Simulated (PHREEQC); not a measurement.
Predominance of Al at 25 °C: total Al 5e-05 mol/kgw, C(4) 0.00028, in an inert sodium salt; pH is set by adding NaOH or an inert acid, and the ionic strength runs from 0.011 to 0.031 mol/kgw over the map. No CO2 enters from the air. The second axis is log10 of total F in mol/kgw; Al is present as Al, under 0.21 atm of O2. The run lets Gibbsite precipitate or redissolve, and no other solid.  Each point names the form that holds most of the Al.

Model: ion-association model, wateq4f.dat, run in PHREEQC.

```
log total F | pH from 2 to 12 in steps of 0.83
  -2.6 | d  d  d  d  d  d  d  a  a  a  b  b  b
 -3.02 | e  d  d  d  d  d  a  a  a  a  b  b  b
 -3.43 | e  e  d  d  d  d  a  a  a  a  b  b  b
 -3.85 | e  e  e  e  e  a  a  a  a  a  b  b  b
 -4.27 | f  f  f  f  a  a  a  a  a  a  b  b  b
 -4.68 | c  c  c  a  a  a  a  a  a  a  b  b  b
  -5.1 | c  c  c  a  a  a  a  a  a  a  b  b  b
 -5.52 | c  c  c  a  a  a  a  a  a  a  b  b  b
 -5.93 | c  c  c  a  a  a  a  a  a  a  b  b  b
 -6.35 | c  c  c  a  a  a  a  a  a  a  b  b  b
 -6.77 | c  c  c  a  a  a  a  a  a  a  b  b  b
 -7.18 | c  c  c  a  a  a  a  a  a  a  b  b  b
  -7.6 | c  c  c  a  a  a  a  a  a  a  b  b  b
```

Key: a = Gibbsite (solid), b = Al(OH)4-, c = Al+3, d = AlF3 (aq), e = AlF2+, f = AlF+2.

Phases and species missing from the database can't appear, and slow reactions may keep a real system off this map. Fluoro complexes past AlF4- and FeF3 are missing from the database.
